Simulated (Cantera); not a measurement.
Standard-state values (1 bar) from the NASA 1993 polynomials, evaluated with Cantera. Values are per mole of reaction as written; species without (g) are pure solids or liquids, kept so even where they would boil at 1 bar.

6 Na + 3 CO(g) + 2 O3(g) → 3 Na2CO3, with ΔH° = -3344.4 kJ and ΔS° = -962.4 J/K at 300 K.

**Question.** How far is the shortcut ΔG° ≈ ΔH°(300 K) − T·ΔS°(300 K) from the full temperature-dependent value at 725, 750, 775, 800, 825, 850, 875 K?

**Answer.** 
```
T (K)  shortcut (kJ)  full (kJ)  difference (kJ)  difference in log10 K  condensed phases
-----  -------------  ---------  ---------------  ---------------------  ----------------
725          -2646.6    -2638.3             -8.4                   0.60  Na(l), Na2CO3(s)
750          -2622.6    -2614.6             -8.0                   0.56  Na(l), Na2CO3(s)
775          -2598.5    -2591.0             -7.5                   0.51  Na(l), Na2CO3(s)
800          -2574.4    -2567.4             -7.0                   0.46  Na(l), Na2CO3(s)
825          -2550.4    -2543.9             -6.5                   0.41  Na(l), Na2CO3(s)
850          -2526.3    -2520.5             -5.9                   0.36  Na(l), Na2CO3(s)
875          -2502.3    -2497.1             -5.2                   0.31  Na(l), Na2CO3(s)
```
The shortcut ignores heat capacities and the phase changes listed.
